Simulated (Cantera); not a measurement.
Cantera run:

```python
import numpy as np
import cantera as ct

gas_names = """
    C CF CF2 CF3 CF4 C2 C2F2 C2F4 C3 C4 C5 F F2
""".split()
cond_names = """
    C(gr)
""".split()


# ... load() reads the species with a 1 bar reference pressure and builds the phases ...
atoms = {
    'c-C4F8': {'C': 4, 'F': 8},
    'F2': {'F': 2},
}
top_T = {'C(gr)': 4500}  # K; cautious upper limits of use, not melting points


# ... equilibrate(T, P, feed) seeds the gas with the atoms and calls Mixture.equilibrate('TP', solver="vcs", rtol=1e-11, max_steps=5000) ...
results = []
feed = {'c-C4F8': 1, 'F2': 1.2}  # mol
T = 3050  # K
P = 100000  # Pa
mix = equilibrate(T, P, feed)
results.append((T, P, feed, dict(zip(mix.species_names, mix.species_moles))))
print(gas.report(threshold=1e-06))
for i in range(1, mix.n_phases):
    print(f"{mix.phase(i).name:16s} {mix.phase_moles(i):12.5e} mol")
```

It prints:

```
       temperature   3050 K
          pressure   1e+05 Pa
           density   0.15807 kg/m^3
  mean mol. weight   40.085 kg/kmol
   phase of matter   gas

                          1 kg             1 kmol
                     ---------------   ---------------
          enthalpy        4.7091e+05        1.8877e+07  J
   internal energy       -1.6172e+05       -6.4824e+06  J
           entropy            7966.6        3.1934e+05  J/K
    Gibbs function       -2.3827e+07       -9.5512e+08  J
 heat capacity c_p            1164.2             46668  J/K
 heat capacity c_v             956.8             38354  J/K

                      mass frac. Y      mole frac. X     chem. pot. / RT
                     ---------------   ---------------   ---------------
                 C        2.3189e-05        7.7391e-05           -3.7849
                CF          0.033042          0.042713           -24.521
               CF2           0.68804           0.55152           -45.256
               CF3          0.038981          0.022644           -65.992
               CF4          0.073542          0.033498           -86.727
                C2        2.9629e-05        4.9441e-05           -7.5698
              C2F2        0.00052656        0.00034034           -49.041
              C2F4        0.00014444        5.7888e-05           -90.512
                C3        0.00041431         0.0004609           -11.355
                C4        2.0552e-06        1.7147e-06            -15.14
                C5        1.3418e-05        8.9561e-06           -18.925
                 F           0.16522           0.34861           -20.736
                F2        1.5894e-05        1.6768e-05           -41.471

C(gr)             0.00000e+00 mol
```

Cantera equilibrium calculation (NASA polynomials, part measured and part estimated; ideal gas, pure solids and liquids). The feed counts by its element totals alone. The tables' values for C2F4 are old estimates; treat these amounts as uncertain. Gases not in the tables: C2F6 and larger saturated fluorocarbons.
